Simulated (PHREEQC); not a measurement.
Make-up at 25 °C: 0.0036 mol MnSO4 and 0.00069 mol CdCl2 per kg of water. Closed to the air; pH follows from the charge balance.

Computed with PHREEQC (ion-association model, wateq4f.dat).

Task: Give the saturation index SI = log(IAP/K) of CdOHCl (CdOHCl), Pyrochroite (Mn(OH)2), before anything precipitates. Which could form?

Result: CdOHCl -3.42; Pyrochroite -4.84. All of them are undersaturated. (pH 6.54.)

A positive SI says that a solid can form, not how fast.
